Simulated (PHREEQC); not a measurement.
Part of a PHREEQC output (ion-association model, phreeqc.dat) (species under 1e-09 mol/kgw left out):

```
Initial solution 1.

-----------------------------Solution composition------------------------------

	Elements           Molality       Moles

	C(4)              8.600e-02   8.600e-02
	Cl                8.800e-03   8.800e-03
	Mg                4.400e-03   4.400e-03
	Na                8.600e-02   8.600e-02
	Si                9.200e-07   9.200e-07

----------------------------Description of solution----------------------------

                                       pH  =   7.977      Charge balance
                                       pe  =   4.000
    Specific Conductance (µS/cm,  25°C)  = 7313
                        Density (g/cm³)  =   1.00258
                               Volume (L)  =   1.00503
                        Activity of water  =   0.997
                 Ionic strength (mol/kgw)  =   9.393e-02
                       Mass of water (kg)  =   1.000e+00
                 Total alkalinity (eq/kg)  =   8.600e-02
                       Total CO2 (mol/kg)  =   8.600e-02
                       Temperature (°C)  =  25.00
                  Electrical balance (eq)  =   9.453e-12
 Percent error, 100*(Cat-|An|)/(Cat+|An|)  =   0.00
                               Iterations  =   9
                                  Total H  = 1.110955e+02
                                  Total O  = 5.576275e+01

----------------------------Distribution of species----------------------------

                                               Log       Log       Log    mole V
   Species          Molality    Activity  Molality  Activity     Gamma  cm³/mol

   OH-             1.248e-06   9.566e-07    -5.904    -6.019    -0.116     -3.75
   H+              1.274e-08   1.055e-08    -7.895    -7.977    -0.082      0.00
   H2O             5.551e+01   9.969e-01     1.744    -0.001     0.000     18.07
C(4)          8.600e-02
   HCO3-           7.963e-02   6.307e-02    -1.099    -1.200    -0.101     25.16
   NaHCO3          2.280e-03   2.330e-03    -2.642    -2.633     0.009      1.80
   CO2             1.468e-03   1.500e-03    -2.833    -2.824     0.009     34.43
   MgHCO3+         1.155e-03   8.932e-04    -2.938    -3.049    -0.111      5.65
   CO3-2           7.126e-04   2.804e-04    -3.147    -3.552    -0.405     -4.19
   NaCO3-          4.370e-04   3.430e-04    -3.359    -3.465    -0.105     -0.33
   MgCO3           3.169e-04   3.239e-04    -3.499    -3.490     0.009    -17.09
   (CO2)2          4.044e-08   4.132e-08    -7.393    -7.384     0.009     68.87
Cl            8.800e-03
   Cl-             8.800e-03   6.786e-03    -2.056    -2.168    -0.113     18.33
Mg            4.400e-03
   Mg+2            2.928e-03   1.210e-03    -2.533    -2.917    -0.384    -21.15
   MgHCO3+         1.155e-03   8.932e-04    -2.938    -3.049    -0.111      5.65
   MgCO3           3.169e-04   3.239e-04    -3.499    -3.490     0.009    -17.09
   MgOH+           5.163e-07   4.154e-07    -6.287    -6.382    -0.094     (0)
Na            8.600e-02
   Na+             8.328e-02   6.568e-02    -1.079    -1.183    -0.103     -1.10
   NaHCO3          2.280e-03   2.330e-03    -2.642    -2.633     0.009      1.80
   NaCO3-          4.370e-04   3.430e-04    -3.359    -3.465    -0.105     -0.33
Si            9.200e-07
   H4SiO4          9.033e-07   9.231e-07    -6.044    -6.035     0.009     52.08
   H3SiO4-         1.668e-08   1.290e-08    -7.778    -7.889    -0.111     28.23

------------------------------Saturation indices-------------------------------

  Phase               SI** log IAP   log K(298 K,   1 atm)

  Chalcedony       -2.48     -6.03   -3.55  SiO2
  Chrysotile       -5.16     27.04   32.20  Mg3Si2O5(OH)4
  CO2(g)           -1.36     -2.82   -1.47  CO2
  H2(g)           -24.00    -27.10   -3.10  H2
  H2O(g)           -1.50     -0.00    1.50  H2O
  Halite           -4.92     -3.35    1.57  NaCl
  O2(g)           -35.28    -38.18   -2.89  O2
  Quartz           -2.05     -6.03   -3.98  SiO2
  Sepiolite        -7.79      7.97   15.76  Mg2Si3O7.5OH:3H2O
  Sepiolite(d)    -10.69      7.97   18.66  Mg2Si3O7.5OH:3H2O
  SiO2(a)          -3.32     -6.03   -2.71  SiO2
  Talc             -6.42     14.98   21.40  Mg3Si4O10(OH)2

**For a gas, SI = log10(fugacity). Fugacity = pressure * phi / 1 atm.
  For ideal gases, phi = 1.
```

Question: What share of the C does its main species hold, and what mean charge does dissolved C carry?

Answer: HCO3- holds 93 % of the C; over all its species the charge per C is -0.93.

Precipitation was switched off in this run. Rows of some solids may be left out of the saturation table. The pe isn't typed and stays at its default of 4, so the indices of metals, sulfur and redox gases mean little.
